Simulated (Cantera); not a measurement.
Feed: 1 mol CH3OH, 0.95 mol NH3, 17 mol H2, equilibrated at 2250 °C and 1.00 Torr.

Cantera equilibrium calculation (NASA polynomials, part measured and part estimated; ideal gas, pure solids and liquids). Candidate condensed phases: C, C6H6, C7H8, C8H18, H2O; 136 gas species. Rates play no part.

Base state: H 0.507, H2 0.443, CO 0.0341, N2 0.0162 (mole fractions); condensed: gas only.

Task: What changes in the equilibrium state with this change: temperature from 2250 °C to 827 °C?

Result: 
```tsv
species	before	after
H2	0.443	0.933
CO	0.0341	0.0456
N2	0.0162	0.0217
H	0.507	6.84e-7
CH4	<1e-9	1.43e-5
H2O	1.58e-6	1.47e-5
```
